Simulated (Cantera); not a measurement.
Input: 1 mol HMDSO, 0.6 mol O2, 1 mol N2, a varied amount of H2O, held at 10.0 mbar.

Cantera equilibrium calculation (NASA polynomials, part measured and part estimated; ideal gas, pure solids and liquids). Candidate condensed phases: C, C6H6, C7H8, C8H18, H2O, Si, SiC, SiO2, Si2N2O, Si3N4; 151 gas species. The feed counts by its element totals alone. N2 is the only nitrogen source here; it is nearly inert below about 1500 K, so the nitride shown seldom forms there in practice. Mutual solubility and eutectic melting of coexisting phases are not modelled. The tables hold silica as quartz up to 1696 K and as liquid above; real silica turns to tridymite and cristobalite and melts near 1996 K. Equilibrium is a limit: real reactors are often held back by kinetics, nucleation or transport.

What condenses at these points (T in K, n(H2O) in mol): (1800, 15); (1750, 5.7); (1450, 5.7); (1450, 2.9); (1600, 2.1); (1550, 2.1); (1650, 5.7); (1800, 11)?


```json
[
 {"T (K)": "1800", "n(H2O) in mol": "15", "condensed phases": "SiO2", "Si condensed (%)": "99.1"},
 {"T (K)": "1750", "n(H2O) in mol": "5.7", "condensed phases": "SiC", "Si condensed (%)": "2.4"},
 {"T (K)": "1450", "n(H2O) in mol": "5.7", "condensed phases": "SiO2 + Si2N2O", "Si condensed (%)": "98.9"},
 {"T (K)": "1450", "n(H2O) in mol": "2.9", "condensed phases": "C + SiC + Si2N2O", "Si condensed (%)": "99.7"},
 {"T (K)": "1600", "n(H2O) in mol": "2.1", "condensed phases": "SiC", "Si condensed (%)": "92.5"},
 {"T (K)": "1550", "n(H2O) in mol": "2.1", "condensed phases": "SiC + Si2N2O", "Si condensed (%)": "97.5"},
 {"T (K)": "1650", "n(H2O) in mol": "5.7", "condensed phases": "Si2N2O", "Si condensed (%)": "10.0"},
 {"T (K)": "1800", "n(H2O) in mol": "11", "condensed phases": "SiO2", "Si condensed (%)": "98.3"}
]
```
